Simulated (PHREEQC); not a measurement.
Part of a PHREEQC output (Pitzer model, pitzer.dat) (species under 1e-09 mol/kgw left out):

```
Initial solution 1.

-----------------------------Solution composition------------------------------

	Elements           Molality       Moles

	C(4)              2.730e-03   2.730e-03
	K                 3.000e-03   3.000e-03
	Na                1.460e-03   1.460e-03

----------------------------Description of solution----------------------------

                                       pH  =  10.316      Charge balance
                                       pe  =   4.000
    Specific Conductance (µS/cm,  25°C)  = 564
                        Density (g/cm³)  =   0.99731
                               Volume (L)  =   1.00301
                        Activity of water  =   1.000
                 Ionic strength (mol/kgw)  =   5.963e-03
                       Mass of water (kg)  =   1.000e+00
                 Total alkalinity (eq/kg)  =   4.460e-03
                       Total CO2 (mol/kg)  =   2.730e-03
                       Temperature (°C)  =  25.00
                  Electrical balance (eq)  =   3.367e-12
 Percent error, 100*(Cat-|An|)/(Cat+|An|)  =   0.00
                               Iterations  =  12
                         Gamma iterations  =   3
                      Osmotic coefficient  =   0.95932
                         Density of water  =   0.99704
                                  Total H  = 1.110139e+02
                                  Total O  = 5.551463e+01

----------------------------Distribution of species----------------------------

                                                    MacInnes  MacInnes
                                MacInnes       Log       Log       Log    mole V
   Species          Molality    Activity  Molality  Activity     Gamma  cm³/mol

   OH-             2.275e-04   2.097e-04    -3.643    -3.678    -0.035     -4.06
   H2O             5.551e+01   9.999e-01     1.744    -0.000     0.000     18.07
C(4)          2.730e-03
   CO3-2           1.503e-03   1.085e-03    -2.823    -2.964    -0.141     -3.58
   HCO3-           1.227e-03   1.144e-03    -2.911    -2.942    -0.031     24.80
   CO2             1.211e-07   1.212e-07    -6.917    -6.917     0.000     34.43
K             3.000e-03
   K+              3.000e-03   2.755e-03    -2.523    -2.560    -0.037      9.05
Na            1.460e-03
   Na+             1.460e-03   1.354e-03    -2.836    -2.868    -0.033     -1.41

------------------------------Saturation indices-------------------------------

  Phase               SI** log IAP   log K(298 K,   1 atm)

  CO2(g)           -5.45     -6.92   -1.47  CO2
  H2O(g)           -1.50     -0.00    1.50  H2O
  Kalicinite       -5.90    -15.84   -9.94  KHCO3
  Nahcolite        -5.41    -16.15  -10.74  NaHCO3
  Natron           -7.88     -8.70   -0.82  Na2CO3:10H2O
  Trona           -13.47    -24.85  -11.38  Na3H(CO3)2:2H2O

**For a gas, SI = log10(fugacity). Fugacity = pressure * phi / 1 atm.
  For ideal gases, phi = 1.
```

Q: What share of the C does its main species hold, and what mean charge does dissolved C carry?

A: CO3-2 holds 55 % of the C; over all its species the charge per C is -1.55.

No solid was allowed to form. Rows of some solids may be left out of the saturation table. The pe isn't typed and stays at its default of 4, so the indices of metals, sulfur and redox gases mean little.
